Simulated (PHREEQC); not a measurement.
PHREEQC input (Pitzer model, pitzer.dat):

```
SOLUTION 1
  temp 41
  units mmol/kgw
  pH 4.17
  Na 86.6
  K 0.0188
  Ca 2.91
  Mg 22.4
  Cl 42.7
  S(6) 47.3
END
```

Output (species under 1e-12 mol/kgw left out):

```
Initial solution 1.

-----------------------------Solution composition------------------------------

	Elements           Molality       Moles

	Ca                2.910e-03   2.910e-03
	Cl                4.270e-02   4.270e-02
	K                 1.880e-05   1.880e-05
	Mg                2.240e-02   2.240e-02
	Na                8.660e-02   8.660e-02
	S(6)              4.730e-02   4.730e-02

----------------------------Description of solution----------------------------

                                       pH  =   4.170
                                       pe  =   4.000
    Specific Conductance (µS/cm,  41°C)  = 16963
                        Density (g/cm³)  =   0.99939
                               Volume (L)  =   1.00933
                        Activity of water  =   0.997
                 Ionic strength (mol/kgw)  =   2.097e-01
                       Mass of water (kg)  =   1.000e+00
                 Total alkalinity (eq/kg)  =  -2.353e-04
                       Temperature (°C)  =  41.00
                  Electrical balance (eq)  =   1.741e-04
 Percent error, 100*(Cat-|An|)/(Cat+|An|)  =   0.06
                               Iterations  =   7
                         Gamma iterations  =   3
                      Osmotic coefficient  =   0.80791
                         Density of water  =   0.99182
                                  Total H  = 1.110127e+02
                                  Total O  = 5.569542e+01

----------------------------Distribution of species----------------------------

                                                    MacInnes  MacInnes
                                MacInnes       Log       Log       Log    mole V
   Species          Molality    Activity  Molality  Activity     Gamma  cm³/mol

   H+              9.668e-05   6.761e-05    -4.015    -4.170    -0.155      0.00
   OH-             7.021e-10   4.610e-10    -9.154    -9.336    -0.183     -3.09
   H2O             5.551e+01   9.971e-01     1.744    -0.001     0.000     18.16
Ca            2.910e-03
   Ca+2            2.910e-03   5.344e-04    -2.536    -3.272    -0.736    -17.03
Cl            4.270e-02
   Cl-             4.270e-02   3.033e-02    -1.370    -1.518    -0.149     18.73
K             1.880e-05
   K+              1.880e-05   1.344e-05    -4.726    -4.872    -0.146      9.78
Mg            2.240e-02
   Mg+2            2.240e-02   5.021e-03    -1.650    -2.299    -0.649    -21.37
   MgOH+           6.022e-10   4.326e-10    -9.220    -9.364    -0.144     (0)
Na            8.660e-02
   Na+             8.660e-02   6.314e-02    -1.062    -1.200    -0.137     -0.28
S(6)          4.730e-02
   SO4-2           4.716e-02   9.769e-03    -1.326    -2.010    -0.684     17.64
   HSO4-           1.386e-04   9.933e-05    -3.858    -4.003    -0.145     41.48

------------------------------Saturation indices-------------------------------

  Phase               SI** log IAP   log K(314 K,   1 atm)

  Arcanite        -10.05    -11.75   -1.70  K2SO4
  Bischofite       -9.74     -5.34    4.39  MgCl2:6H2O
  Brucite         -10.27    -20.97  -10.70  Mg(OH)2
  Carnallite      -16.19    -11.73    4.45  KMgCl3:6H2O
  Epsomite         -2.57     -4.32   -1.74  MgSO4:7H2O
  Glaserite       -16.26    -19.84   -3.58  NaK3(SO4)2
  Glauberite       -4.16     -9.69   -5.53  Na2Ca(SO4)2
  Goergeyite       -9.38    -38.17  -28.79  K2Ca5(SO4)6H2O
  Gypsum           -0.65     -5.28   -4.63  CaSO4:2H2O
  H2O(g)           -1.12     -0.00    1.12  H2O
  Halite           -4.33     -2.72    1.61  NaCl
  Hexahydrite      -2.70     -4.32   -1.61  MgSO4:6H2O
  Kainite         -10.51    -10.70   -0.19  KMgClSO4:3H2O
  Kieserite        -3.74     -4.31   -0.57  MgSO4:H2O
  Leonhardite      -3.43     -4.31   -0.89  MgSO4:4H2O
  Leonite         -12.09    -16.07   -3.98  K2Mg(SO4)2:4H2O
  MgCl2_2H2O      -18.63     -5.34   13.29  MgCl2:2H2O
  MgCl2_4H2O      -12.00     -5.34    6.66  MgCl2:4H2O
  Mirabilite       -3.79     -4.42   -0.63  Na2SO4:10H2O
  Misenite        -67.26    -78.06  -10.81  K8H6(SO4)7
  Pentahydrite     -3.03     -4.32   -1.28  MgSO4:5H2O
  Polyhalite      -12.89    -26.63  -13.74  K2MgCa2(SO4)4:2H2O
  Portlandite     -16.75    -21.94   -5.19  Ca(OH)2
  Schoenite       -11.74    -16.07   -4.33  K2Mg(SO4)2:6H2O
  Sylvite          -7.44     -6.39    1.05  KCl
  Syngenite       -10.32    -17.04   -6.72  K2Ca(SO4)2:H2O
  Thenardite       -4.03     -4.41   -0.38  Na2SO4

**For a gas, SI = log10(fugacity). Fugacity = pressure * phi / 1 atm.
  For ideal gases, phi = 1.
```

This is a speciation only: nothing precipitates in the calculation. Away from 25 °C the constants follow the database's enthalpies or fits; those with neither stay at their 25 °C values. Rows of some solids may be left out of the saturation table. The pe isn't typed and stays at its default of 4, so the indices of metals, sulfur and redox gases mean little. Solids whose constants lack an enthalpy keep their 25 °C log K in the table.
